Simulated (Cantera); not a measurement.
Charge: 1 mol TiN, 0.012 mol N2, at 13.3 mbar.

These are equilibrium values from Cantera (NASA tables, ideal gas, pure condensed phases), not measurements of a reactor. Candidate condensed phases: Ti, TiN; 10 gas species. Ions and electrons are included (thermal ionisation). TiN: taken at fixed stoichiometry. Rates play no part.

x: gas mole fraction; n: condensed amount in mol.

```tsv
T (K)	x N2	x Ti	x N	x Ti+	x e-	x Ti-	n TiN(s)
2500	0.990	0.0102	2.52e-6	2.44e-6	2.44e-6	3.02e-12	1.000
2750	…	…	…	…	…	…	0.989
3000	0.338	0.661	7.02e-5	0.000347	0.000347	1.57e-8	0
3250	0.338	0.660	0.000311	0.00106	0.00106	3.70e-8	0
3500	0.337	0.656	0.00111	0.00275	0.00275	7.57e-8	0
3750	0.334	0.650	0.00336	0.00632	0.00632	1.37e-7	0
4000	0.328	0.637	…	…	…	…	0
4250	0.317	0.614	0.0204	0.0246	0.0246	3.30e-7	0
4500	0.296	0.577	0.0424	0.0426	0.0426	4.41e-7	0
4750	0.262	0.522	0.0793	0.0682	0.0682	5.29e-7	0
5000	0.215	0.449	0.133	0.101	0.101	5.62e-7	0
```

Question: Fill in the missing entries.

Answer: 
- 4000, x N: 0.00881
- 4000, x Ti+: 0.0130
- 4000, x e-: 0.0130
- 4000, x Ti-: 2.24e-7
- 2750, x N2: 0.615
- 2750, x Ti: 0.385
- 2750, x N: 1.63e-5
- 2750, x Ti+: 7.15e-5
- 2750, x e-: 7.15e-5
- 2750, x Ti-: 2.48e-9
